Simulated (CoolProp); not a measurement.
A single-stage vapour-compression cycle with the fluid: evaporating at 217.15 K (dew point), condensing at 249.15 K (bubble point), superheat 5 K, subcooling 2 K, compressor efficiency 0.7, no pressure losses. The same conditions are run with several fluids, on thermodynamics alone (safety and materials aside).

Model: reference Helmholtz-energy equation of state of each fluid (R410A: Lemmon 2003; R1123: Akasaka 2020; R1234yf: Lemmon 2022; vinyl chloride: Thol 2022; nitrous oxide: Lemmon 2006; CH2F2 (R32): Tillner-Roth 1997), in CoolProp. Blends and air are pseudo-pure fits.

```csv
fluid,cooling COP,pressure ratio,discharge temperature (K),refrigerating effect (kJ/kg),volumetric capacity (kJ/m³)
R410A,4.16,4.32,301.0,239,774
R1123,4.16,3.79,285.4,186,1130
R1234yf,4.25,(withheld),272.8,162,271
vinyl chloride,4.20,(withheld),325.3,348,142
nitrous oxide,3.95,3.13,312.7,284,3720
CH2F2 (R32),4.10,4.31,(withheld),342,805
```

Q: Complete the blanks.

A: 
- R1234yf, pressure ratio: 4.81
- vinyl chloride, pressure ratio: 5.46
- CH2F2 (R32), discharge temperature (K): 328.1
